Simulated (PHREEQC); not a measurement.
A made-up water analysis in mg/L, 20 °C, pH 6.4, pe -0.9:

```json
[
 {"constituent": "Na", "mg/L": "0.00308"},
 {"constituent": "K", "mg/L": "0.00737"},
 {"constituent": "Ca", "mg/L": "0.0125"},
 {"constituent": "Mg", "mg/L": "0.00313"},
 {"constituent": "Cl", "mg/L": "0.0114"},
 {"constituent": "S(6) as SO4", "mg/L": "0.0121"},
 {"constituent": "Alkalinity as HCO3", "mg/L": "0.0373"},
 {"constituent": "N(-3) as NH4", "mg/L": "1.27e-05"},
 {"constituent": "Ba", "mg/L": "0.00388"},
 {"constituent": "Sr", "mg/L": "0.000629"},
 {"constituent": "F", "mg/L": "0.000638"},
 {"constituent": "Si as SiO2", "mg/L": "1.57e-05"},
 {"constituent": "B", "mg/L": "0.000279"}
]
```

Valence states are taken as typed.

Computed with PHREEQC (ion-association model, wateq4f.dat).

```
quantity                    before     after
------------------------  --------  --------
ionic strength (mol/kgw)   2.25e-6   5.02e-6
HCO3- (mol/kgw)            9.93e-7   3.78e-6
CO2 (mol/kgw)              9.51e-7   2.87e-5
CO3-2 (mol/kgw)           1.06e-10  5.07e-11
SI of Barite (BaSO4)         -4.40     -4.41
SI of Quartz (SiO2)          -5.53     -5.53
```

Question: What was changed between the two runs?
A. pH from 6.4 to 6.9 at the same alkalinity
B. pH from 6.4 to 5.5 at the same alkalinity
C. all concentrations times 2 at the same typed pH
D. Ba from 0.00388 to 0.0116 mg/L
E. Mg from 0.00313 to 0.00939 mg/L

Answer: B, pH from 6.4 to 5.5 at the same alkalinity

Precipitation was switched off in this run. SiF6-2 is the database's only silicon fluoride. Real BF4- forms and hydrolyses slowly; the run takes it at equilibrium.
